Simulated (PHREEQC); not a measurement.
# Buffer

Solution (20 °C and 500 atm): 8 mmol/kgw KHCO3, 0.065 mmol/kgw Na2HPO4 and 0.13 mmol/kgw NaCl. Closed to the air; pH follows from the charge balance.

The numbers come from PHREEQC with the ion-association model, phreeqc.dat.

Each row changes one thing in this solution. Precipitation was switched off in this run.

| case | pH | ionic strength (mol/kgw) | CO3-2 (mol/kgw) | CO2 (mol/kgw) | HPO4-2 (mol/kgw) | H2PO4- (mol/kgw) | SI of Sylvite (KCl) | SI of Halite (NaCl) |
|---|---|---|---|---|---|---|---|---|
| as made | 8.07 | 0.00840 | 8.68e-5 | 8.43e-5 | 6.06e-5 | 3.97e-6 | -7.02 | -9.20 |
| KHCO3 from 0.008 to 0.0088 mol/kgw | 8.06 | 0.00921 | 9.56e-5 | 9.32e-5 | 6.05e-5 | 3.96e-6 | -6.98 | (withheld) |
| NaCl from 0.00013 to 0.000117 mol/kgw | 8.07 | 0.00839 | 8.68e-5 | 8.43e-5 | 6.06e-5 | 3.97e-6 | -7.06 | (withheld) |
| KHCO3 from 0.008 to 0.0072 mol/kgw | 8.07 | 0.00760 | 7.79e-5 | 7.55e-5 | 6.06e-5 | 3.98e-6 | -7.06 | -9.20 |
| Na2HPO4 from 6.5e-05 to 1.3e-05 mol/kgw | 8.06 | 0.00825 | 8.52e-5 | 8.58e-5 | 1.21e-5 | 8.08e-7 | -7.02 | (withheld) |
| Na2HPO4 from 6.5e-05 to 6.5e-06 mol/kgw | 8.06 | 0.00823 | 8.50e-5 | 8.60e-5 | 6.05e-6 | 4.05e-7 | -7.02 | (withheld) |

**Question.** What belongs in the gaps?

**Answer.** 
- KHCO3 from 0.008 to 0.0088 mol/kgw, SI of Halite (NaCl): -9.21
- NaCl from 0.00013 to 0.000117 mol/kgw, SI of Halite (NaCl): -9.27
- Na2HPO4 from 6.5e-05 to 1.3e-05 mol/kgw, SI of Halite (NaCl): -9.42
- Na2HPO4 from 6.5e-05 to 6.5e-06 mol/kgw, SI of Halite (NaCl): -9.46

Under pressure, the constants of complexes without a molar volume in the database are unreliable.
